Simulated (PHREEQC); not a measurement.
A made-up water analysis in mmol/kgw, 90 °C, pH 7.15, pe -0.2:

| constituent | mmol/kgw |
|---|---|
| Na | 96 |
| K | 0.631 |
| Ca | 0.649 |
| Mg | 21.1 |
| Cl | 134 |
| S(6) | 4.71 |
| Alkalinity (meq/kgw) | 1.28 |
| Fe(2) | 0.0924 |
| Li | 1.93 |
| Ba | 0.02 |
| B | 0.0862 |
| Br | 0.496 |

Cl is adjusted to close the charge balance.
Valence states are taken as typed.

Equilibrium calculation in PHREEQC: ion-association model, wateq4f.dat.

No solid was allowed to form.

Q: What ionic strength does the model give?

A: ionic strength 0.157 mol/kgw.

Q: In which forms is S present?

A: MgSO4 54 %, SO4-2 38 %, NaSO4- 7.0 %, CaSO4 0.6 % of the S.

The solution is supersaturated, for example in Barite, Siderite, so a real one may precipitate; this is no full list. Away from 25 °C the constants follow the database's enthalpies or fits; those with neither stay at their 25 °C values.
